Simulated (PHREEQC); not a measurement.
PHREEQC input (ion-association model, wateq4f.dat):

```
SOLUTION 1
  temp 55
  units mol/kgw
  pH 7 charge
  Li 0.037
  C(4) 0.0105
  N(-3) 0.0058
  Cs 0.0094
END
```

Output:

```
Initial solution 1.

-----------------------------Solution composition------------------------------

	Elements           Molality       Moles

	C(4)              1.050e-02   1.050e-02
	Cs                9.400e-03   9.400e-03
	Li                3.700e-02   3.700e-02
	N(-3)             5.800e-03   5.800e-03

----------------------------Description of solution----------------------------

                                       pH  =  11.460      Charge balance
                                       pe  =   4.000
                        Activity of water  =   0.998
                 Ionic strength (mol/kgw)  =   5.663e-02
                       Mass of water (kg)  =   1.000e+00
                 Total alkalinity (eq/kg)  =   5.220e-02
                       Total CO2 (mol/kg)  =   1.050e-02
                       Temperature (°C)  =  55.00
                  Electrical balance (eq)  =  -9.888e-16
 Percent error, 100*(Cat-|An|)/(Cat+|An|)  =  -0.00
                               Iterations  =   9
                                  Total H  = 1.110558e+02
                                  Total O  = 5.556340e+01

----------------------------Distribution of species----------------------------

                                               Log       Log       Log    mole V
   Species          Molality    Activity  Molality  Activity     Gamma  cm³/mol

   OH-             2.568e-02   2.037e-02    -1.590    -1.691    -0.101     (0)
   H+              4.117e-12   3.464e-12   -11.385   -11.460    -0.075      0.00
   H2O             5.551e+01   9.985e-01     1.744    -0.001     0.000     18.28
C(4)          1.050e-02
   CO3-2           1.023e-02   4.465e-03    -1.990    -2.350    -0.360     (0)
   HCO3-           2.733e-04   2.221e-04    -3.563    -3.653    -0.090     (0)
   CO2             1.470e-09   1.490e-09    -8.833    -8.827     0.006     (0)
Cs            9.400e-03
   Cs+             9.400e-03   7.559e-03    -2.027    -2.122    -0.095     (0)
H(0)          1.279e-34
   H2              6.393e-35   6.477e-35   -34.194   -34.189     0.006     (0)
Li            3.700e-02
   Li+             3.700e-02   3.028e-02    -1.432    -1.519    -0.087     (0)
N(-3)         5.800e-03
   NH3             5.794e-03   5.794e-03    -2.237    -2.237     0.000     (0)
   NH4+            6.436e-06   5.176e-06    -5.191    -5.286    -0.095     (0)
O(0)          1.225e-15
   O2              6.123e-16   6.203e-16   -15.213   -15.207     0.006     (0)

------------------------------Saturation indices-------------------------------

  Phase               SI** log IAP   log K(328 K,   1 atm)

  CO2(g)           -7.08     -8.83   -1.75  CO2
  H2(g)           -30.92    -34.19   -3.27  H2
  H2O(g)           -0.81     -0.00    0.80  H2O
  NH3(g)           -3.46     -2.24    1.22  NH3
  O2(g)           -12.16    -15.21   -3.05  O2

**For a gas, SI = log10(fugacity). Fugacity = pressure * phi / 1 atm.
  For ideal gases, phi = 1.
```

No solid was allowed to form. Away from 25 °C the constants follow the database's enthalpies or fits; those with neither stay at their 25 °C values. Rows of some solids may be left out of the saturation table. The pe isn't typed and stays at its default of 4, so the indices of metals, sulfur and redox gases mean little. Solids whose constants lack an enthalpy keep their 25 °C log K in the table.
